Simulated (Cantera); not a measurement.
Cantera run:

```python
import numpy as np
import cantera as ct

gas_names = """
    SF6 F2 Ca S2 F
""".split()
cond_names = """
    Ca(a) Ca(b) Ca(L) CaF2(a) CaF2(b) CaF2(L) CaS(s) S(cr1) S(cr2) S(L)
""".split()


# ... load() reads the species with a 1 bar reference pressure and builds the phases ...
species = {s.name: s for s in load("nasa_gas.yaml", gas_names) + load("nasa_condensed.yaml", cond_names)}
# Each term lists the table entries of one substance; the one whose range holds T is used.
reactions = {
    '4 Ca + SF6(g) = 3 CaF2 + CaS':
        [(-4, ['Ca(a)', 'Ca(b)', 'Ca(L)']), (-1, ['SF6']), (3, ['CaF2(a)', 'CaF2(b)', 'CaF2(L)']), (1, ['CaS(s)'])],
    'F2(g) + CaS = S + CaF2':
        [(-1, ['F2']), (-1, ['CaS(s)']), (1, ['S(cr1)', 'S(cr2)', 'S(L)']), (1, ['CaF2(a)', 'CaF2(b)', 'CaF2(L)'])],
    'SF6(g) + Ca(g) = 3 F2(g) + CaS':
        [(-1, ['SF6']), (-1, ['Ca']), (3, ['F2']), (1, ['CaS(s)'])],
    '2 CaF2 + S2(g) = 4 F(g) + 2 CaS':
        [(-2, ['CaF2(a)', 'CaF2(b)', 'CaF2(L)']), (-1, ['S2']), (4, ['F']), (2, ['CaS(s)'])],
}


def pick(names, T):
    return next(species[n] for n in names if species[n].thermo.min_temp <= T <= species[n].thermo.max_temp)


results = []
for label, terms in reactions.items():
    print(label)
    print("     T/K   dH/kJ  dS/(J/K)   dG/kJ   log10 K")
    for T in [548, 648, 748, 848, 948]:
        used = [(nu, pick(names, T)) for nu, names in terms]
        dH = sum(nu * s.thermo.h(T) for nu, s in used) / 1e6
        dS = sum(nu * s.thermo.s(T) for nu, s in used) / 1e3
        dG = dH - T * dS / 1e3
        logK = -dG * 1e6 / (ct.gas_constant * T * np.log(10))
        results.append((label, T, dH, dS, dG, logK, [s.name for _, s in used]))
        print(f"{T:8g} {dH:8.1f} {dS:8.1f} {dG:8.1f} {logK:8.2f}")
```

It prints:

```
4 Ca + SF6(g) = 3 CaF2 + CaS
     T/K   dH/kJ  dS/(J/K)   dG/kJ   log10 K
     548  -2919.4   -171.8  -2825.2   269.29
     648  -2916.5   -167.0  -2808.3   226.37
     748  -2917.5   -168.3  -2791.6   194.94
     848  -2913.6   -163.4  -2775.1   170.93
     948  -2909.2   -158.5  -2759.0   152.02
F2(g) + CaS = S + CaF2
     T/K   dH/kJ  dS/(J/K)   dG/kJ   log10 K
     548   -744.3   -138.7   -668.3    63.70
     648   -741.5   -134.1   -654.6    52.77
     748   -739.2   -130.7   -641.4    44.79
     848   -736.6   -127.5   -628.5    38.71
     948   -733.5   -124.1   -615.9    33.94
SF6(g) + Ca(g) = 3 F2(g) + CaS
     T/K   dH/kJ  dS/(J/K)   dG/kJ   log10 K
     548    572.0    225.4    448.5   -42.75
     648    572.1    225.5    426.0   -34.34
     748    571.9    225.2    403.4   -28.17
     848    571.5    224.8    380.9   -23.46
     948    571.1    224.3    358.5   -19.75
2 CaF2 + S2(g) = 4 F(g) + 2 CaS
     T/K   dH/kJ  dS/(J/K)   dG/kJ   log10 K
     548   1695.9    386.7   1484.0  -141.45
     648   1695.7    386.4   1445.4  -116.51
     748   1695.1    385.5   1406.8   -98.24
     848   1693.9    384.0   1368.3   -84.28
     948   1692.0    381.9   1330.0   -73.28
```

Cantera with NASA thermochemical tables; ideal gases at 1 bar, condensed phases pure. Condensed species are held in their standard states even where they would react or evaporate.
